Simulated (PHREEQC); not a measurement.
Consider water at 25 °C with 2.3 mmol/kgw HNO3 and 0.038 mmol/kgw H4SiO4. Closed to the air; pH follows from the charge balance.

The numbers come from PHREEQC with the ion-association model, phreeqc.dat.

Task: Give the saturation index SI = log(IAP/K) of SiO2(a) (SiO2), Quartz (SiO2), Chalcedony (SiO2), before anything precipitates. Which could form?

Result: SiO2(a) -1.71; Quartz -0.44; Chalcedony -0.87. All of them are undersaturated. (pH 2.66.)
